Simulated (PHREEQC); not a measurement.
0.022 g of hydrous ferric oxide (600 m²/g; 0.2 weak and 0.005 strong sites per Fe, Dzombak-Morel constants, diffuse double layer) in 1 kg of water with 0.005 mol/kgw of an inert sodium salt and 0.00035 mmol/kgw CdCl2 and 0.00038 mmol/kgw MgCl2, at 25 °C; the pH is set by adding NaOH or the inert anion's acid. Oxygen is held at 0.21 atm. No CO2 enters from the air. Precipitation was switched off in this run.

All values are PHREEQC results (ion-association model, wateq4f.dat), not measurements.

```
pH    Cd sorbed (%)  Mg sorbed (%)  surface charge σ (C/m²)  surface potential ψ (mV)
----  -------------  -------------  -----------------------  ------------------------
3               0.0            0.0                    0.302                       215
3.5             0.0            0.0                    0.242                       207
4               0.0            0.0                    0.182                       194
4.5             0.0            0.0                    0.131                       177
5               0.0            0.0                    0.090                       158
5.5             0.3            0.0                    0.059                       137
6               2.4            0.0                    0.038                       114
6.5            16.6            0.0                    0.023                        89
7              60.7            0.1                    0.013                        62
7.5            92.7            0.6                    0.006                        35
8              99.1            5.1                    0.001                         7
8.5            99.9           33.6                   -0.003                       -21
9             100.0           82.2                   -0.009                       -48
9.5           100.0           97.6                   -0.017                       -75
10            100.0           99.7                   -0.030                      -101
10.5          100.0          100.0                   -0.049                      -125
11            100.0          100.0                   -0.079                      -146
```

The oxide is taken as insoluble; below pH 4 it would dissolve.
